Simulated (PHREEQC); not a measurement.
0.017 g of hydrous ferric oxide (600 m²/g; 0.2 weak and 0.005 strong sites per Fe, Dzombak-Morel constants, diffuse double layer) in 1 kg of water with 0.01 mol/kgw of an inert sodium salt and 0.00073 mmol/kgw NaH2PO4 and 0.0001 mmol/kgw CuCl2, at 25 °C; the pH is set by adding NaOH or the inert anion's acid. O2 is buffered at 0.21 atm. CO2 from the air is kept out. Nothing may precipitate in this run.

The numbers come from PHREEQC with the ion-association model, wateq4f.dat.

```tsv
pH	P sorbed (%)	Cu sorbed (%)	surface charge σ (C/m²)	surface potential ψ (mV)
3	100.0	0.0	0.315	202
3.38	100.0	0.0	0.279	197
3.75	100.0	0.1	0.238	190
4.12	100.0	0.3	0.196	180
4.5	100.0	1.4	0.155	168
4.88	100.0	6.2	0.119	155
5.25	100.0	22.7	0.090	140
5.62	100.0	56.5	0.066	125
6.38	99.9	96.6	0.032	89
6.75	99.8	99.0	0.022	71
7.12	99.5	99.5	0.014	51
7.5	98.1	99.6	0.007	31
7.88	92.3	99.6	0.002	10
8.25	73.1	99.6	-0.002	-10
8.62	38.1	99.6	-0.007	-29
9	11.6	99.5	-0.013	-49
```

H3PO4, which wateq4f.dat lacks, is added to it with the constant of phreeqc.dat. The database has no phosphate complexes of Cu. The database's constant for dissolved Cu(OH)2 is higher than later reviews accept. The oxide is taken as insoluble; below pH 4 it would dissolve.
